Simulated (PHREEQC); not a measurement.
Part of a PHREEQC output (ion-association model, wateq4f.dat) (species under 1e-09 mol/kgw left out):

```
Initial solution 1.

-----------------------------Solution composition------------------------------

	Elements           Molality       Moles

	Cl                9.100e-05   9.100e-05
	Cu(2)             9.500e-05   9.500e-05
	Na                9.100e-05   9.100e-05
	S(6)              9.500e-05   9.500e-05

----------------------------Description of solution----------------------------

                                       pH  =   5.760      Charge balance
                                       pe  =   4.000
                        Activity of water  =   1.000
                 Ionic strength (mol/kgw)  =   4.641e-04
                       Mass of water (kg)  =   1.000e+00
                 Total alkalinity (eq/kg)  =   1.669e-18
                       Temperature (°C)  =  20.00
                  Electrical balance (eq)  =   2.250e-18
 Percent error, 100*(Cat-|An|)/(Cat+|An|)  =   0.00
                               Iterations  =   8
                                  Total H  = 1.110124e+02
                                  Total O  = 5.550660e+01

----------------------------Distribution of species----------------------------

                                               Log       Log       Log    mole V
   Species          Molality    Activity  Molality  Activity     Gamma  cm³/mol

   H+              1.780e-06   1.739e-06    -5.750    -5.760    -0.010      0.00
   OH-             4.001e-09   3.905e-09    -8.398    -8.408    -0.011     (0)
   H2O             5.551e+01   1.000e+00     1.744    -0.000     0.000     18.05
Cl            9.100e-05
   Cl-             9.098e-05   8.878e-05    -4.041    -4.052    -0.011     (0)
   CuCl+           1.601e-08   1.563e-08    -7.795    -7.806    -0.011     (0)
Cu(2)         9.500e-05
   Cu+2            9.237e-05   8.389e-05    -4.034    -4.076    -0.042     (0)
   CuSO4           1.404e-06   1.404e-06    -5.853    -5.853     0.000     (0)
   Cu(OH)2         5.797e-07   5.798e-07    -6.237    -6.237     0.000     (0)
   CuOH+           4.944e-07   4.825e-07    -6.306    -6.317    -0.011     (0)
   Cu2(OH)2+2      6.779e-08   6.148e-08    -7.169    -7.211    -0.042     (0)
   CuCl+           1.601e-08   1.563e-08    -7.795    -7.806    -0.011     (0)
Na            9.100e-05
   Na+             9.096e-05   8.878e-05    -4.041    -4.052    -0.011     (0)
   NaSO4-          3.747e-08   3.658e-08    -7.426    -7.437    -0.010     (0)
S(6)          9.500e-05
   SO4-2           9.355e-05   8.490e-05    -4.029    -4.071    -0.042     (0)
   CuSO4           1.404e-06   1.404e-06    -5.853    -5.853     0.000     (0)
   NaSO4-          3.747e-08   3.658e-08    -7.426    -7.437    -0.010     (0)
   HSO4-           1.322e-08   1.290e-08    -7.879    -7.889    -0.011     (0)

------------------------------Saturation indices-------------------------------

  Phase               SI** log IAP   log K(293 K,   1 atm)

  Antlerite        -1.55      6.74    8.29  Cu3(OH)4SO4
  Atacamite        -2.50      5.08    7.57  Cu2(OH)3Cl
  Brochantite      -1.16     14.18   15.34  Cu4(OH)6SO4
  Chalcanthite     -5.49     -8.15   -2.66  CuSO4:5H2O
  Cu(OH)2          -1.39      7.44    8.83  Cu(OH)2
  CuOCuSO4        -12.68     -0.70   11.97  CuO:CuSO4
  CuSO4           -11.38     -8.15    3.24  CuSO4
  H2(g)           -19.52    -22.65   -3.13  H2
  H2O(g)           -1.64     -0.00    1.64  H2O
  Halite           -9.67     -8.10    1.57  NaCl
  Langite          -3.10     14.18   17.29  Cu4(OH)6SO4:H2O
  Melanothallite  -16.06    -12.18    3.88  CuCl2
  Mirabilite      -10.82    -12.17   -1.35  Na2SO4:10H2O
  O2(g)           -45.87    -48.73   -2.85  O2
  Tenorite         -0.37      7.44    7.81  CuO
  Thenardite      -12.00    -12.17   -0.17  Na2SO4

**For a gas, SI = log10(fugacity). Fugacity = pressure * phi / 1 atm.
  For ideal gases, phi = 1.
```

### Question
What share of the S does its main species hold, and what mean charge does dissolved S carry?

### Answer
SO4-2 holds 98 % of the S; over all its species the charge per S is -1.97.

No solid was allowed to form. Rows of some solids may be left out of the saturation table. The pe isn't typed and stays at its default of 4, so the indices of metals, sulfur and redox gases mean little.
